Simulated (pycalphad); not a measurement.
## Invariant reactions of Cu-Fe

Computed with pycalphad from the COST 507 light-alloy database (1999), at 1 atm. These are 1990s assessments: newer ones move some temperatures and phases. Diffusion is slow at the low end, where real alloys seldom reach equilibrium.

```tsv
type	reaction on cooling	T (K)	Fe in phase 1 (at.%)	Fe in phase 2 (at.%)	Fe in phase 3 (at.%)
peritectic	liquid + bcc → fcc	1762.4	87.9	92.7	93.3
```

Phases 1 to 3 are ordered by rising Fe content. The map covers 500 K to 2050 K; reactions that its mapper missed or could not classify are not listed.
